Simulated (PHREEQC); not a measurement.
NH3 is added in steps, without added water, to 1 kg of water holding 130 mmol/kgw CaCl2, 2 mmol/kgw Na2SO4 and 0.00079 mmol/kgw H4SiO4, at 20 °C. O2 is buffered at 0.21 atm. No CO2 enters from the air. Nothing may precipitate in this run.

Base run: PHREEQC, ion-association model, phreeqc.dat. Each further column changes one thing. The table gives H3SiO4- (mol/kgw).

```
NH3 added (mol)     base  H4SiO4 replaced by K2SiO3 at the same molality  CaCl2 from 0.13 to 0.65 mol/kgw  H4SiO4 from 7.9e-07 to 1.58e-07 mol/kgw  solids may form
---------------  -------  ----------------------------------------------  -------------------------------  ---------------------------------------  ---------------
0                1.34e-9                                         1.35e-8                          1.54e-9                                 2.69e-10          1.34e-9
1.25e-05         8.46e-8                                         9.41e-8                          6.99e-8                                  1.70e-8          8.46e-8
2.5e-05          1.42e-7                                         1.49e-7                          1.25e-7                                  2.85e-8          1.42e-7
3.75e-05         1.84e-7                                         1.91e-7                          1.70e-7                                  3.70e-8          1.84e-7
4.375e-05        2.02e-7                                         2.08e-7                          1.90e-7                                  4.06e-8          2.02e-7
5.625e-05        2.33e-7                                         2.38e-7                          2.25e-7                                  4.67e-8          2.33e-7
6.875e-05        2.58e-7                                         2.63e-7                          2.54e-7                                  5.18e-8          2.58e-7
8.125e-05        2.80e-7                                         2.84e-7                          2.80e-7                                  5.61e-8          2.80e-7
9.375e-05        2.99e-7                                         3.03e-7                          3.02e-7                                  5.99e-8          2.99e-7
0.0001062        3.15e-7                                         3.19e-7                          3.22e-7                                  6.32e-8          3.15e-7
0.0001125        3.23e-7                                         3.26e-7                          3.32e-7                                  6.47e-8          3.23e-7
0.000125         3.37e-7                                         3.40e-7                          3.48e-7                                  6.75e-8          3.37e-7
0.0001375        3.50e-7                                         3.53e-7                          3.64e-7                                  7.01e-8          3.50e-7
0.00015          3.61e-7                                         3.64e-7                          3.78e-7                                  7.24e-8          3.61e-7
```

 The ionic strength passes 0.7 mol/kgw, the rough limit of the ion-association models, in part of: CaCl2 from 0.13 to 0.65 mol/kgw. Solids allowed in the column 'solids may form': Anhydrite, Chalcedony, Halite.
